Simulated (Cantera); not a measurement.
Cantera run:

```python
import numpy as np
import cantera as ct

gas_names = """
    C CN CO CO2 C2 CCN CNC C2N2 C2O C3 C3O2 C4 C4N2 C5 N NCO NO NO2 NO3 N2 N2O O O2 O3 Si SiC SiC2 SiN
    SiO SiO2 Si2 Si2C Si2N Si3
""".split()
cond_names = """
    C(gr) Si(cr) Si(L) SiC(b) SiO2(Lqz) SiO2(hqz) SiO2(L) Si2N2O(s) Si3N4(a)
""".split()


# ... load() reads the species with a 1 bar reference pressure and builds the phases ...
atoms = {
    'SiC': {'Si': 1, 'C': 1},
    'CO2': {'C': 1, 'O': 2},
    'N2': {'N': 2},
}
top_T = {'C(gr)': 4500, 'SiC(b)': 3050, 'Si2N2O(s)': 2100, 'Si3N4(a)': 2400}  # K; cautious upper limits of use, not melting points


# ... equilibrate(T, P, feed) seeds the gas with the atoms and calls Mixture.equilibrate('TP', solver="vcs", rtol=1e-11, max_steps=5000) ...
results = []
feed = {'SiC': 1, 'CO2': 0.33, 'N2': 640}  # mol
T = 2098  # K
for P in [0.1, 1, 10, 100, 1000, 10000, 100000, 1000000]:
    mix = equilibrate(T, P, feed)
    results.append((T, P, feed, dict(zip(mix.species_names, mix.species_moles))))

top = {s: max(r[3][s] / sum(r[3][g] for g in gas_names) for r in results) for s in gas_names}
cols = sorted((s for s in top if top[s] > 0.001), key=lambda s: -top[s])[:5]
seen = [c for c in cond_names if any(r[3].get(c, 0) > 1e-12 for r in results)]
print("log10 of partial pressures in bar; condensed amounts in mol")
print(f"{'P/Pa':>10s}" + "".join(f"{s[:9]:>10s}" for s in cols + seen))
for T, P, feed, n in results:
    ng = sum(n[g] for g in gas_names)
    print(f"{P:10.4g}" + "".join(f"{np.log10(max(n[s] / ng * P / 1e5, 1e-99)):10.3f}" for s in cols)
          + "".join(f"{n.get(c, 0):10.4g}" for c in seen))
```

Result:

```
log10 of partial pressures in bar; condensed amounts in mol
      P/Pa        N2        Si        CO     C(gr)    SiC(b)  Si3N4(a)
       0.1    -6.002    -8.813    -8.988         0         0         0
         1    -5.001    -7.835    -7.988   0.08631         0         0
        10    -4.001    -6.836    -6.988    0.4147         0         0
       100    -3.001    -5.842    -5.988    0.5028         0         0
      1000    -2.001    -4.995    -4.993    0.3181    0.2323         0
     1e+04    -1.001    -4.532    -4.028         0    0.7161         0
     1e+05    -0.000    -4.307    -3.093         0    0.8104         0
     1e+06     1.000    -4.719    -2.005         0    0.6943   0.09238
```

These are equilibrium values from Cantera (NASA tables, ideal gas, pure condensed phases), not measurements of a reactor. Mutual solubility and eutectic melting of coexisting phases are not modelled. The tables' values for SiN are old estimates; treat these amounts as uncertain.
